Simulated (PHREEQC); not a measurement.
PHREEQC input (ion-association model, wateq4f.dat):

```
SOLUTION 1
  temp 65
  units mol/kgw
  pH 7 charge
  N(5) 0.012
  Fe(3) 0.004
  S(6) 0.0047
  Cu(2) 0.0047
END
```

Output (species under 1e-12 mol/kgw left out):

```
Initial solution 1.

-----------------------------Solution composition------------------------------

	Elements           Molality       Moles

	Cu(2)             4.700e-03   4.700e-03
	Fe(3)             4.000e-03   4.000e-03
	N(5)              1.200e-02   1.200e-02
	S(6)              4.700e-03   4.700e-03

----------------------------Description of solution----------------------------

                                       pH  =   2.662      Charge balance
                                       pe  =   4.000
                        Activity of water  =   1.000
                 Ionic strength (mol/kgw)  =   2.574e-02
                       Mass of water (kg)  =   1.000e+00
                 Total alkalinity (eq/kg)  =  -8.000e-03
                       Temperature (°C)  =  65.00
                  Electrical balance (eq)  =   1.694e-15
 Percent error, 100*(Cat-|An|)/(Cat+|An|)  =   0.00
                               Iterations  =  12
                                  Total H  = 1.110189e+02
                                  Total O  = 5.556426e+01

----------------------------Distribution of species----------------------------

                                               Log       Log       Log    mole V
   Species          Molality    Activity  Molality  Activity     Gamma  cm³/mol

   H+              2.500e-03   2.179e-03    -2.602    -2.662    -0.060      0.00
   OH-             6.554e-11   5.520e-11   -10.184   -10.258    -0.075     (0)
   H2O             5.551e+01   9.996e-01     1.744    -0.000     0.000     18.37
Cu(2)         4.700e-03
   Cu+2            4.083e-03   2.204e-03    -2.389    -2.657    -0.268     (0)
   CuSO4           6.169e-04   6.206e-04    -3.210    -3.207     0.003     (0)
   CuOH+           1.196e-08   1.011e-08    -7.922    -7.995    -0.073     (0)
   Cu2(OH)2+2      2.880e-09   1.484e-09    -8.541    -8.829    -0.288     (0)
   Cu(OH)2         9.631e-12   9.689e-12   -11.016   -11.014     0.003     (0)
Fe(3)         4.000e-03
   FeOH+2          1.796e-03   9.445e-04    -2.746    -3.025    -0.279     (0)
   FeSO4+          1.215e-03   1.035e-03    -2.915    -2.985    -0.070     (0)
   Fe(OH)2+        6.401e-04   5.466e-04    -3.194    -3.262    -0.069     (0)
   Fe+3            1.377e-04   3.999e-05    -3.861    -4.398    -0.537     (0)
   Fe2(OH)2+4      7.945e-05   5.591e-06    -4.100    -5.253    -1.153     (0)
   Fe(SO4)2-       3.315e-05   2.808e-05    -4.480    -4.552    -0.072     (0)
   FeHSO4+2        1.447e-05   7.453e-06    -4.839    -5.128    -0.288     (0)
   Fe3(OH)4+5      1.559e-06   2.465e-08    -5.807    -7.608    -1.801     (0)
   Fe(OH)3         1.493e-07   1.502e-07    -6.826    -6.823     0.003     (0)
N(5)          1.200e-02
   NO3-            1.200e-02   1.007e-02    -1.921    -1.997    -0.076     (0)
S(6)          4.700e-03
   SO4-2           2.060e-03   1.081e-03    -2.686    -2.966    -0.280     (0)
   FeSO4+          1.215e-03   1.035e-03    -2.915    -2.985    -0.070     (0)
   HSO4-           7.272e-04   6.171e-04    -3.138    -3.210    -0.071     (0)
   CuSO4           6.169e-04   6.206e-04    -3.210    -3.207     0.003     (0)
   Fe(SO4)2-       3.315e-05   2.808e-05    -4.480    -4.552    -0.072     (0)
   FeHSO4+2        1.447e-05   7.453e-06    -4.839    -5.128    -0.288     (0)

------------------------------Saturation indices-------------------------------

  Phase               SI** log IAP   log K(338 K,   1 atm)

  Antlerite        -8.58     -0.29    8.29  Cu3(OH)4SO4
  Brochantite     -12.96      2.38   15.34  Cu4(OH)6SO4
  Chalcanthite     -3.11     -5.62   -2.52  CuSO4:5H2O
  Cu(OH)2          -4.65      2.67    7.32  Cu(OH)2
  Cu2(OH)3NO3      -7.06      0.67    7.74  Cu2(OH)3NO3
  CuOCuSO4        -11.40     -2.96    8.45  CuO:CuSO4
  CuSO4            -7.06     -5.62    1.44  CuSO4
  Fe(OH)3(a)       -1.30      3.59    4.89  Fe(OH)3
  Goethite          5.84      3.59   -2.26  FeOOH
  H2(g)           -13.32    -16.63   -3.30  H2
  H2O(g)           -0.60     -0.00    0.60  H2O
  Hematite         13.86      7.17   -6.68  Fe2O3
  JarositeH         4.35     -5.82  -10.17  (H3O)Fe3(SO4)2(OH)6
  Langite         -10.98      2.38   13.36  Cu4(OH)6SO4:H2O
  Maghemite         0.79      7.17    6.39  Fe2O3
  O2(g)           -44.67    -47.75   -3.08  O2
  Tenorite         -3.63      2.67    6.30  CuO

**For a gas, SI = log10(fugacity). Fugacity = pressure * phi / 1 atm.
  For ideal gases, phi = 1.
```

This is a speciation only: nothing precipitates in the calculation. The solution is supersaturated, for example in Hematite (slow to form), Goethite (slow to form), so a real one may precipitate; this is no full list. Away from 25 °C the constants follow the database's enthalpies or fits; those with neither stay at their 25 °C values. Rows of some solids may be left out of the saturation table. The pe isn't typed and stays at its default of 4, so the indices of metals, sulfur and redox gases mean little. Solids whose constants lack an enthalpy keep their 25 °C log K in the table.
